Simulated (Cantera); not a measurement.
Source: NASA polynomial tables (part measured, part estimated), evaluated in Cantera. Values are per mole of reaction as written; species without (g) are pure solids or liquids, kept so even where they would boil at 1 bar. TiC: taken at fixed stoichiometry.

2 C6H6(g) + 3 Ti + 3 TiCl4 ⇌ 6 CH2Cl2(g) + 6 TiC, with ΔH° = 569.5 kJ and ΔS° = 379.2 J/K at 300 K.

### Question
How far is the shortcut ΔG° ≈ ΔH°(300 K) − T·ΔS°(300 K) from the full temperature-dependent value at 398, 423, 448, 473, 498, 523, 548 K?

### Answer
```csv
T (K),shortcut (kJ),full (kJ),difference (kJ),difference in log10 K
398,418.6,420.8,-2.3,0.30
423,409.1,412.6,-3.5,0.43
448,399.6,404.5,-4.8,0.56
473,390.1,396.6,-6.4,0.71
498,380.7,388.8,-8.2,0.86
523,371.2,381.3,-10.1,1.01
548,361.7,373.8,-12.1,1.16
```
The shortcut ignores the heat-capacity change of the reaction.
